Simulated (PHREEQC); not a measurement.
Part of a PHREEQC output (ion-association model, phreeqc.dat) (species under 1e-09 mol/kgw left out):

```
Initial solution 1.

-----------------------------Solution composition------------------------------

	Elements           Molality       Moles

	Ca                1.200e-04   1.200e-04
	Na                4.400e-02   4.400e-02
	P                 2.200e-02   2.200e-02
	S(6)              1.200e-04   1.200e-04
	Si                5.600e-06   5.600e-06

----------------------------Description of solution----------------------------

                                       pH  =   9.101      Charge balance
                                       pe  =   4.000
    Specific Conductance (µS/cm,  25°C)  = 3475
                        Density (g/cm³)  =   1.00003
                               Volume (L)  =   1.00311
                        Activity of water  =   0.999
                 Ionic strength (mol/kgw)  =   6.444e-02
                       Mass of water (kg)  =   1.000e+00
                 Total alkalinity (eq/kg)  =   2.200e-02
                       Temperature (°C)  =  25.00
                  Electrical balance (eq)  =  -5.307e-17
 Percent error, 100*(Cat-|An|)/(Cat+|An|)  =  -0.00
                               Iterations  =  11
                                  Total H  = 1.110345e+02
                                  Total O  = 5.559474e+01

----------------------------Distribution of species----------------------------

                                               Log       Log       Log    mole V
   Species          Molality    Activity  Molality  Activity     Gamma  cm³/mol

   OH-             1.607e-05   1.276e-05    -4.794    -4.894    -0.100     -3.83
   H2O             5.551e+01   9.989e-01     1.744    -0.000     0.000     18.07
Ca            1.200e-04
   CaPO4-          8.608e-05   7.008e-05    -4.065    -4.154    -0.089     (0)
   CaHPO4          2.313e-05   2.348e-05    -4.636    -4.629     0.006     (0)
   Ca+2            1.073e-05   4.742e-06    -4.969    -5.324    -0.355    -17.56
   CaSO4           3.909e-08   3.967e-08    -7.408    -7.401     0.006      7.50
   CaH2PO4+        1.718e-08   1.399e-08    -7.765    -7.854    -0.089     (0)
   CaOH+           1.230e-09   9.917e-10    -8.910    -9.004    -0.093     (0)
Na            4.400e-02
   Na+             4.323e-02   3.503e-02    -1.364    -1.456    -0.091     -1.17
   NaHPO4-         7.577e-04   6.169e-04    -3.120    -3.210    -0.089     38.15
   NaSO4-          1.015e-05   8.262e-06    -4.994    -5.083    -0.089     15.73
P             2.200e-02
   HPO4-2          2.095e-02   9.031e-03    -1.679    -2.044    -0.365      7.55
   NaHPO4-         7.577e-04   6.169e-04    -3.120    -3.210    -0.089     38.15
   H2PO4-          1.416e-04   1.153e-04    -3.849    -3.938    -0.089     33.49
   CaPO4-          8.608e-05   7.008e-05    -4.065    -4.154    -0.089     (0)
   PO4-3           3.841e-05   5.137e-06    -4.416    -5.289    -0.874    -21.42
   CaHPO4          2.313e-05   2.348e-05    -4.636    -4.629     0.006     (0)
   CaH2PO4+        1.718e-08   1.399e-08    -7.765    -7.854    -0.089     (0)
S(6)          1.200e-04
   SO4-2           1.098e-04   4.705e-05    -3.959    -4.327    -0.368     15.35
   NaSO4-          1.015e-05   8.262e-06    -4.994    -5.083    -0.089     15.73
   CaSO4           3.909e-08   3.967e-08    -7.408    -7.401     0.006      7.50
Si            5.600e-06
   H4SiO4          4.530e-06   4.598e-06    -5.344    -5.337     0.006     52.08
   H3SiO4-         1.070e-06   8.553e-07    -5.971    -6.068    -0.097     28.18

------------------------------Saturation indices-------------------------------

  Phase               SI** log IAP   log K(298 K,   1 atm)

  Chalcedony       -1.79     -5.34   -3.55  SiO2
  Gypsum           -5.07     -9.65   -4.58  CaSO4:2H2O
  H2(g)           -26.25    -29.35   -3.10  H2
  H2O(g)           -1.50     -0.00    1.50  H2O
  Hydroxyapatite    7.07      3.65   -3.42  Ca5(PO4)3OH
  O2(g)           -30.78    -33.68   -2.89  O2
  Quartz           -1.36     -5.34   -3.98  SiO2
  SiO2(a)          -2.62     -5.34   -2.71  SiO2

**For a gas, SI = log10(fugacity). Fugacity = pressure * phi / 1 atm.
  For ideal gases, phi = 1.
```

Problem. What share of the Ca does its main species hold, and what mean charge does dissolved Ca carry?

Solution. CaPO4- holds 72 % of the Ca; over all its species the charge per Ca is -0.54.

This is a speciation only: nothing precipitates in the calculation. Examples of supersaturated solids here: Hydroxyapatite. Others may be too. Rows of some solids may be left out of the saturation table. The pe isn't typed and stays at its default of 4, so the indices of metals, sulfur and redox gases mean little.
